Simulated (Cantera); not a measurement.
# Equilibrium for thermal oxidation and active oxidation of silicon: Si + H2O + H2

Input: 1 mol Si, a varied amount of H2O, 110 mol H2, at 0.0133 bar.

These are equilibrium values from Cantera (NASA tables, ideal gas, pure condensed phases), not measurements of a reactor. Candidate condensed phases: H2O, Si, SiO2; 18 gas species. Mutual solubility and eutectic melting of coexisting phases are not modelled. The tables hold silica as quartz up to 1696 K and as liquid above; real silica turns to tridymite and cristobalite and melts near 1996 K. The numbers say what is thermodynamically allowed, not how fast it happens.

Task: Map the stable condensed phases over T = 677, 777, 877, 977, 1077, 1177, 1277, 1377, 1477 °C and n(H2O) in mol = 0.0038, 0.0061, 0.0097, 0.015, 0.025, 0.039, 0.062, 0.1, 0.16, 0.25, 0.4.

Result: 
```
T in °C \ n(H2O) in mol
         0.0038 0.0061 0.0097  0.015  0.025  0.039  0.062    0.1   0.16   0.25    0.4
   1477       A      A      A      A      A      A      A      A      A      A      A
   1377       A      A      A      A      A      A      A      A      A      A      A
   1277       A      A      A      A      A      A      A      A      A      A      A
   1177       A      A      A      A      A      A      A      A      A      A      A
   1077       A      A      A      A      A      A      A      A      A      B      B
    977       A      A      A      A      B      B      B      B      B      B      B
    877       B      B      B      B      B      B      B      B      B      B      B
    777       B      B      B      B      B      B      B      B      B      B      B
    677       B      B      B      B      B      B      B      B      B      B      B
```
A: Si; B: Si + SiO2.
